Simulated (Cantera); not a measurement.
# Reactions in the system Cl-Mg-O

Standard-state values (1 bar) from the NASA 1993 polynomials, evaluated with Cantera. Values are per mole of reaction as written; species without (g) are pure solids or liquids, kept so even where they would boil at 1 bar.

3 MgO → O₃(g) + 3 Mg

```
T (K)  ΔH° (kJ)  ΔS° (J/K)  ΔG° (kJ)  log10 K
-----  --------  ---------  --------  -------
300      1945.6      255.8    1868.8  -325.38
475      1944.9      254.2    1824.1  -200.59
525      1944.5      253.5    1811.4  -180.22
575      1944.1      252.8    1798.8  -163.40
625      1943.8      252.2    1786.2  -149.28
675      1943.4      251.7    1773.6  -137.24
725      1943.1      251.2    1761.0  -126.87
775      1942.9      250.9    1748.4  -117.84
825      1942.7      250.7    1735.9  -109.91
```

O(g) + MgCl₂(g) → MgO + Cl₂(g)

| T (K) | ΔH° (kJ) | ΔS° (J/K) | ΔG° (kJ) | log10 K |
|---|---|---|---|---|
| 300 | -458.0 | -188.1 | -401.5 | 69.91 |
| 475 | -458.6 | -189.8 | -368.4 | 40.51 |
| 525 | -458.6 | -189.8 | -358.9 | 35.71 |
| 575 | -458.5 | -189.7 | -349.4 | 31.74 |
| 625 | -458.4 | -189.5 | -339.9 | 28.41 |
| 675 | -458.3 | -189.3 | -330.5 | 25.57 |
| 725 | -458.1 | -189.1 | -321.0 | 23.13 |
| 775 | -457.9 | -188.8 | -311.6 | 21.00 |
| 825 | -457.7 | -188.6 | -302.1 | 19.13 |
